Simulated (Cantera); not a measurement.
Input: 1 mol Ti, 1.6 mol NH₃, 16 mol CO, at 1550 °C and 13.0 bar.

Cantera equilibrium calculation (NASA polynomials, part measured and part estimated; ideal gas, pure solids and liquids). Candidate condensed phases: C, C₆H₆, C₇H₈, C₈H₁₈, H₂O, Ti, TiC, TiN, TiO, TiO₂, Ti₂O₃, Ti₃O₅, Ti₄O₇; 139 gas species. Equilibrium is a limit: real reactors are often held back by kinetics, nucleation or transport.

Base state: CO 0.817, H₂ 0.136, N₂ 0.0454, CO₂ 0.000565, HCN 0.000539, H₂O 0.000368, CH₄ 0.000172, H 4.43e-5 (mole fractions); condensed: C(graphite) + Ti₃O₅(s).

### Question
What changes in the equilibrium state with this change: Ti replaced by Al?

### Answer
```csv
species,before,after
CO,0.817,0.819
H₂,0.136,0.135
N₂,0.0454,0.0450
CH₄,0.000172,0.000168
HCN,0.000539,0.000534
HNC,2.15e-5,2.13e-5
C₂H₂ (acetylene),2.87e-5,2.85e-5
H₂O,0.000368,0.000365
"C(graphite), mol",1.67,1.50
"Ti₃O₅(s), mol",0.333,0
"Al₂O₃(s), mol",0,0.500
```
Further candidate phases: Al, AlN, Al₂O₃.
